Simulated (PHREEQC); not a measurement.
Part of a PHREEQC output (ion-association model, phreeqc.dat) (species under 1e-09 mol/kgw left out):

```
Initial solution 1.

-----------------------------Solution composition------------------------------

	Elements           Molality       Moles

	Ba                4.017e-05   4.017e-05
	Ca                1.036e-02   1.036e-02
	Cl                1.964e-03   1.964e-03
	Fe(3)             1.703e-03   1.703e-03
	K                 2.360e-03   2.360e-03
	Mg                4.415e-04   4.415e-04
	Na                1.335e-02   1.335e-02
	S(6)              2.256e-02   2.256e-02

----------------------------Description of solution----------------------------

                                       pH  =   2.720
                                       pe  =   8.600
    Specific Conductance (µS/cm,  25°C)  = 4001
                        Density (g/cm³)  =   0.99996
                               Volume (L)  =   1.00321
                        Activity of water  =   0.999
                 Ionic strength (mol/kgw)  =   5.585e-02
                       Mass of water (kg)  =   1.000e+00
                 Total alkalinity (eq/kg)  =  -7.101e-03
                       Temperature (°C)  =  25.00
                  Electrical balance (eq)  =  -8.723e-04
 Percent error, 100*(Cat-|An|)/(Cat+|An|)  =  -1.30
                               Iterations  =   8
                                  Total H  = 1.110164e+02
                                  Total O  = 5.559658e+01

----------------------------Distribution of species----------------------------

                                               Log       Log       Log    mole V
   Species          Molality    Activity  Molality  Activity     Gamma  cm³/mol

   H+              2.244e-03   1.905e-03    -2.649    -2.720    -0.071      0.00
   H2O             5.551e+01   9.992e-01     1.744    -0.000     0.000     18.07
Ba            4.017e-05
   BaSO4           2.373e-05   2.404e-05    -4.625    -4.619     0.006     (0)
   Ba+2            1.644e-05   7.186e-06    -4.784    -5.143    -0.359    -12.17
Ca            1.036e-02
   Ca+2            6.701e-03   3.076e-03    -2.174    -2.512    -0.338    -17.59
   CaSO4           3.605e-03   3.652e-03    -2.443    -2.438     0.006      7.50
   CaHSO4+         5.613e-05   4.574e-05    -4.251    -4.340    -0.089     (0)
Cl            1.964e-03
   Cl-             1.962e-03   1.584e-03    -2.707    -2.800    -0.093     18.27
   FeCl+2          1.558e-06   7.002e-07    -5.807    -6.155    -0.347     (0)
   FeCl2+          6.049e-09   4.953e-09    -8.218    -8.305    -0.087     (0)
Fe(3)         1.703e-03
   FeSO4+          1.309e-03   1.072e-03    -2.883    -2.970    -0.087     (0)
   Fe(SO4)2-       1.921e-04   1.565e-04    -3.717    -3.806    -0.089     (0)
   FeOH+2          1.103e-04   4.957e-05    -3.957    -4.305    -0.347     (0)
   Fe+3            6.371e-05   1.464e-05    -4.196    -4.834    -0.639     (0)
   FeHSO4+2        1.241e-05   5.468e-06    -4.906    -5.262    -0.356     (0)
   Fe(OH)2+        1.047e-05   8.607e-06    -4.980    -5.065    -0.085     (0)
   Fe2(OH)2+4      1.752e-06   6.614e-08    -5.756    -7.180    -1.423     (0)
   FeCl+2          1.558e-06   7.002e-07    -5.807    -6.155    -0.347     (0)
   Fe3(OH)4+5      1.991e-08   1.189e-10    -7.701    -9.925    -2.224     (0)
   FeCl2+          6.049e-09   4.953e-09    -8.218    -8.305    -0.087     (0)
K             2.360e-03
   K+              2.257e-03   1.818e-03    -2.647    -2.740    -0.094      9.18
   KSO4-           1.037e-04   8.525e-05    -3.984    -4.069    -0.085     34.30
Mg            4.415e-04
   Mg+2            2.555e-04   1.204e-04    -3.593    -3.919    -0.327    -21.29
   MgSO4           1.860e-04   1.884e-04    -3.730    -3.725     0.006      5.84
Na            1.335e-02
   Na+             1.292e-02   1.058e-02    -1.889    -1.976    -0.087     -1.19
   NaSO4-          4.303e-04   3.539e-04    -3.366    -3.451    -0.085     15.56
S(6)          2.256e-02
   SO4-2           1.493e-02   6.675e-03    -1.826    -2.176    -0.350     15.28
   CaSO4           3.605e-03   3.652e-03    -2.443    -2.438     0.006      7.50
   HSO4-           1.518e-03   1.237e-03    -2.819    -2.908    -0.089     40.47
   FeSO4+          1.309e-03   1.072e-03    -2.883    -2.970    -0.087     (0)
   NaSO4-          4.303e-04   3.539e-04    -3.366    -3.451    -0.085     15.56
   Fe(SO4)2-       1.921e-04   1.565e-04    -3.717    -3.806    -0.089     (0)
   MgSO4           1.860e-04   1.884e-04    -3.730    -3.725     0.006      5.84
   KSO4-           1.037e-04   8.525e-05    -3.984    -4.069    -0.085     34.30
   CaHSO4+         5.613e-05   4.574e-05    -4.251    -4.340    -0.089     (0)
   BaSO4           2.373e-05   2.404e-05    -4.625    -4.619     0.006     (0)
   FeHSO4+2        1.241e-05   5.468e-06    -4.906    -5.262    -0.356     (0)

------------------------------Saturation indices-------------------------------

  Phase               SI** log IAP   log K(298 K,   1 atm)

  Barite            2.52     -7.32   -9.84  BaSO4
  Fe(OH)3(a)       -1.57      3.32    4.89  Fe(OH)3
  Goethite          4.32      3.32   -1.00  FeOOH
  Gypsum           -0.11     -4.69   -4.58  CaSO4:2H2O
  H2(g)           -22.69    -25.79   -3.10  H2
  H2O(g)           -1.50     -0.00    1.50  H2O
  Halite           -6.35     -4.78    1.57  NaCl
  Hematite         10.66      6.65   -4.01  Fe2O3
  Jarosite-K        3.93     -5.28   -9.21  KFe3(SO4)2(OH)6
  O2(g)           -37.91    -40.80   -2.89  O2
  Sylvite          -6.44     -5.54    0.90  KCl

**For a gas, SI = log10(fugacity). Fugacity = pressure * phi / 1 atm.
  For ideal gases, phi = 1.
```

Q: What share of the Ba does its main species hold, and what mean charge does dissolved Ba carry?

A: BaSO4 holds 59 % of the Ba; over all its species the charge per Ba is 0.82.

This is a speciation only: nothing precipitates in the calculation. Saturation is exceeded, for instance for Barite, Jarosite-K; the values hold only as long as no solid forms. Rows of some solids may be left out of the saturation table. The printed conductance leaves out ions that have no diffusion coefficient in the database.
